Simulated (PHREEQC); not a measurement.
PHREEQC input (ion-association model, wateq4f.dat):

```
SOLUTION 1
  temp 20
  units mol/kgw
  pH 7 charge
  F 0.145
  Ag 0.145
END
```

Output (species under 1e-08 mol/kgw left out):

```
Initial solution 1.

-----------------------------Solution composition------------------------------

	Elements           Molality       Moles

	Ag                1.450e-01   1.450e-01
	F                 1.450e-01   1.450e-01

----------------------------Description of solution----------------------------

                                       pH  =   7.627      Charge balance
                                       pe  =   4.000
                        Activity of water  =   0.995
                 Ionic strength (mol/kgw)  =   1.237e-01
                       Mass of water (kg)  =   1.000e+00
                 Total alkalinity (eq/kg)  =   7.521e-17
                       Temperature (°C)  =  20.00
                  Electrical balance (eq)  =  -2.150e-14
 Percent error, 100*(Cat-|An|)/(Cat+|An|)  =  -0.00
                               Iterations  =   4
                                  Total H  = 1.110124e+02
                                  Total O  = 5.550622e+01

----------------------------Distribution of species----------------------------

                                               Log       Log       Log    mole V
   Species          Molality    Activity  Molality  Activity     Gamma  cm³/mol

   OH-             3.835e-07   2.865e-07    -6.416    -6.543    -0.127     (0)
   H+              2.885e-08   2.359e-08    -7.540    -7.627    -0.087      0.00
   H2O             5.551e+01   9.954e-01     1.744    -0.002     0.000     18.05
Ag            1.450e-01
   Ag+             1.237e-01   9.540e-02    -0.908    -1.020    -0.113     (0)
   AgF             2.129e-02   2.191e-02    -1.672    -1.659     0.012     (0)
   AgOH            3.912e-06   4.025e-06    -5.408    -5.395     0.012     (0)
F             1.450e-01
   F-              1.237e-01   9.239e-02    -0.908    -1.034    -0.127     (0)
   AgF             2.129e-02   2.191e-02    -1.672    -1.659     0.012     (0)
   HF              2.906e-06   2.990e-06    -5.537    -5.524     0.012     (0)
   HF2-            1.361e-06   1.017e-06    -5.866    -5.993    -0.127     (0)

------------------------------Saturation indices-------------------------------

  Phase               SI** log IAP   log K(293 K,   1 atm)

  Ag2O              0.50     13.21   12.71  Ag2O
  AgF:4H2O         -2.56     -2.06    0.50  AgF:4H2O
  AgMetal           8.81     -5.02  -13.83  Ag
  H2(g)           -23.25    -26.38   -3.13  H2
  H2O(g)           -1.64     -0.00    1.64  H2O
  O2(g)           -38.41    -41.26   -2.85  O2

**For a gas, SI = log10(fugacity). Fugacity = pressure * phi / 1 atm.
  For ideal gases, phi = 1.
```

Precipitation was switched off in this run. Examples of supersaturated solids here: Ag2O. Others may be too. Complexes and solids missing from the database can't appear. Rows of some solids may be left out of the saturation table. The pe isn't typed and stays at its default of 4, so the indices of metals, sulfur and redox gases mean little.
